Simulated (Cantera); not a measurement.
Cantera run:

```python
import numpy as np
import cantera as ct

gas_names = """
    Fe FeO Fe(OH)2 H HO2 H2 H2O H2O2 H2S H2SO4 O OH O2 O3 S SH SO SO2 SO3 S2 S2O S8
""".split()
cond_names = """
    Fe(a) Fe(c) Fe(d) Fe(L) FeO(s) FeO(L) Fe(OH)2(s) Fe(OH)3(s) FeS(a) FeS(b) FeS(c) FeS(L) FeSO4(s)
    FeS2(s) Fe2O3(s) Fe2S3O12(s) Fe3O4(s) H2O(s) H2O(L) H2SO4(L) S(cr1) S(cr2) S(L)
""".split()


# ... load() reads the species with a 1 bar reference pressure and builds the phases ...
atoms = {
    'FeS2': {'Fe': 1, 'S': 2},
    'O2': {'O': 2},
    'H2O': {'H': 2, 'O': 1},
}
top_T = {'FeSO4(s)': 950, 'FeS2(s)': 1010, 'Fe2O3(s)': 1830, 'Fe2S3O12(s)': 1100, 'Fe3O4(s)': 1870}  # K; cautious upper limits of use, not melting points


# ... equilibrate(T, P, feed) seeds the gas with the atoms and calls Mixture.equilibrate('TP', solver="vcs", rtol=1e-11, max_steps=5000) ...
results = []
feed = {'FeS2': 1, 'O2': 5, 'H2O': 0.35}  # mol
for P in [1000, 3500, 13000, 45000, 160000, 560000, 2000000]:
    for T in [1150, 1225, 1300, 1375, 1450, 1525, 1600, 1675, 1750, 1825]:
        mix = equilibrate(T, P, feed)
        results.append((T, P, feed, dict(zip(mix.species_names, mix.species_moles))))

for T, P, feed, n in results:
    print(f"{T:7g} {P:10.4g}  " + (" + ".join(c for c in cond_names if n.get(c, 0) > 1e-12) or "gas only"))
```

It prints:

```
   1150       1000  Fe2O3(s)
   1225       1000  Fe2O3(s)
   1300       1000  Fe2O3(s)
   1375       1000  Fe2O3(s)
   1450       1000  Fe2O3(s)
   1525       1000  Fe3O4(s)
   1600       1000  Fe3O4(s)
   1675       1000  Fe3O4(s)
   1750       1000  Fe3O4(s)
   1825       1000  Fe3O4(s)
   1150       3500  Fe2O3(s)
   1225       3500  Fe2O3(s)
   1300       3500  Fe2O3(s)
   1375       3500  Fe2O3(s)
   1450       3500  Fe2O3(s)
   1525       3500  Fe2O3(s)
   1600       3500  Fe3O4(s)
   1675       3500  Fe3O4(s)
   1750       3500  Fe3O4(s)
   1825       3500  Fe3O4(s)
   1150    1.3e+04  Fe2O3(s)
   1225    1.3e+04  Fe2O3(s)
   1300    1.3e+04  Fe2O3(s)
   1375    1.3e+04  Fe2O3(s)
   1450    1.3e+04  Fe2O3(s)
   1525    1.3e+04  Fe2O3(s)
   1600    1.3e+04  Fe2O3(s)
   1675    1.3e+04  Fe3O4(s)
   1750    1.3e+04  Fe3O4(s)
   1825    1.3e+04  Fe3O4(s)
   1150    4.5e+04  Fe2O3(s)
   1225    4.5e+04  Fe2O3(s)
   1300    4.5e+04  Fe2O3(s)
   1375    4.5e+04  Fe2O3(s)
   1450    4.5e+04  Fe2O3(s)
   1525    4.5e+04  Fe2O3(s)
   1600    4.5e+04  Fe2O3(s)
   1675    4.5e+04  Fe3O4(s)
   1750    4.5e+04  Fe3O4(s)
   1825    4.5e+04  Fe3O4(s)
   1150    1.6e+05  Fe2O3(s)
   1225    1.6e+05  Fe2O3(s)
   1300    1.6e+05  Fe2O3(s)
   1375    1.6e+05  Fe2O3(s)
   1450    1.6e+05  Fe2O3(s)
   1525    1.6e+05  Fe2O3(s)
   1600    1.6e+05  Fe2O3(s)
   1675    1.6e+05  Fe2O3(s)
   1750    1.6e+05  Fe3O4(s)
   1825    1.6e+05  Fe3O4(s)
   1150    5.6e+05  Fe2O3(s)
   1225    5.6e+05  Fe2O3(s)
   1300    5.6e+05  Fe2O3(s)
   1375    5.6e+05  Fe2O3(s)
   1450    5.6e+05  Fe2O3(s)
   1525    5.6e+05  Fe2O3(s)
   1600    5.6e+05  Fe2O3(s)
   1675    5.6e+05  Fe2O3(s)
   1750    5.6e+05  Fe2O3(s)
   1825    5.6e+05  Fe3O4(s)
   1150      2e+06  Fe2O3(s)
   1225      2e+06  Fe2O3(s)
   1300      2e+06  Fe2O3(s)
   1375      2e+06  Fe2O3(s)
   1450      2e+06  Fe2O3(s)
   1525      2e+06  Fe2O3(s)
   1600      2e+06  Fe2O3(s)
   1675      2e+06  Fe2O3(s)
   1750      2e+06  Fe2O3(s)
   1825      2e+06  Fe2O3(s)
```

These are equilibrium values from Cantera (NASA tables, ideal gas, pure condensed phases), not measurements of a reactor.
